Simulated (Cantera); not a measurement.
Cantera run:

```python
import numpy as np
import cantera as ct

gas_names = """
    N2O H2 NH3 H NO
""".split()
cond_names = """
    Ti(a) Ti(b) Ti(L) TiO2(ru) TiO2(L) Ti4O7(s) Ti4O7(L) Ti3O5(a) Ti3O5(b) Ti3O5(L)
""".split()


def load(file, names, dense=False):
    # The tables refer to 1 bar. Condensed volumes are neglected.
    table = {s.name: s for s in ct.Species.list_from_file(file)}
    out = []
    for n in names:
        d = dict(table[n].input_data)
        d["thermo"] = dict(d["thermo"], **{"reference-pressure": 1e5})
        if dense:
            d["equation-of-state"] = {"model": "constant-volume", "density": "1e6 g/cm^3"}
        out.append(ct.Species.from_dict(d))
    return out


species = {s.name: s for s in load("nasa_gas.yaml", gas_names) + load("nasa_condensed.yaml", cond_names)}
# Each term lists the table entries of one substance; the one whose range holds T is used.
reactions = {
    '2 N2O(g) + 6 H2(g) + Ti = TiO2 + 4 NH3(g)':
        [(-2, ['N2O']), (-6, ['H2']), (-1, ['Ti(a)', 'Ti(b)', 'Ti(L)']), (1, ['TiO2(ru)', 'TiO2(L)']), (4, ['NH3'])],
    'NH3(g) + 3 Ti4O7 = 3 H(g) + 4 Ti3O5 + NO(g)':
        [(-1, ['NH3']), (-3, ['Ti4O7(s)', 'Ti4O7(L)']), (3, ['H']), (4, ['Ti3O5(a)', 'Ti3O5(b)', 'Ti3O5(L)']), (1, ['NO'])],
}


def pick(names, T):
    return next(species[n] for n in names if species[n].thermo.min_temp <= T <= species[n].thermo.max_temp)


results = []
for label, terms in reactions.items():
    print(label)
    print("     T/K   dH/kJ  dS/(J/K)   dG/kJ   log10 K")
    for T in [1700, 1800, 1900, 2000, 2100, 2200, 2300, 2400, 2500, 2600]:
        used = [(nu, pick(names, T)) for nu, names in terms]
        dH = sum(nu * s.thermo.h(T) for nu, s in used) / 1e6
        dS = sum(nu * s.thermo.s(T) for nu, s in used) / 1e3
        dG = dH - T * dS / 1e3
        logK = -dG * 1e6 / (ct.gas_constant * T * np.log(10))
        results.append((label, T, dH, dS, dG, logK, [s.name for _, s in used]))
        print(f"{T:8g} {dH:8.1f} {dS:8.1f} {dG:8.1f} {logK:8.2f}")
```

It prints:

```
2 N2O(g) + 6 H2(g) + Ti = TiO2 + 4 NH3(g)
     T/K   dH/kJ  dS/(J/K)   dG/kJ   log10 K
    1700  -1336.8   -508.4   -472.6    14.52
    1800  -1337.0   -508.5   -421.7    12.24
    1900  -1337.2   -508.6   -370.9    10.20
    2000  -1352.3   -516.4   -319.6     8.35
    2100  -1353.0   -516.7   -267.9     6.66
    2200  -1285.0   -484.8   -218.5     5.19
    2300  -1283.3   -484.0   -170.0     3.86
    2400  -1281.5   -483.3   -121.7     2.65
    2500  -1279.6   -482.5    -73.4     1.53
    2600  -1277.7   -481.7    -25.2     0.51
NH3(g) + 3 Ti4O7 = 3 H(g) + 4 Ti3O5 + NO(g)
     T/K   dH/kJ  dS/(J/K)   dG/kJ   log10 K
    1700   1245.6    434.2    507.5   -15.59
    1800   1253.3    438.6    463.8   -13.46
    1900   1262.4    443.5    419.7   -11.54
    2000    587.4     97.4    392.6   -10.25
    2100   1271.5    431.1    366.2    -9.11
    2200   1270.7    430.7    323.1    -7.67
    2300   1269.9    430.4    280.0    -6.36
    2400   1269.0    430.0    237.0    -5.16
    2500   1268.0    429.6    194.1    -4.05
    2600   1267.0    429.2    151.1    -3.04
```

Cantera with NASA thermochemical tables; ideal gases at 1 bar, condensed phases pure. Condensed species are held in their standard states even where they would react or evaporate.
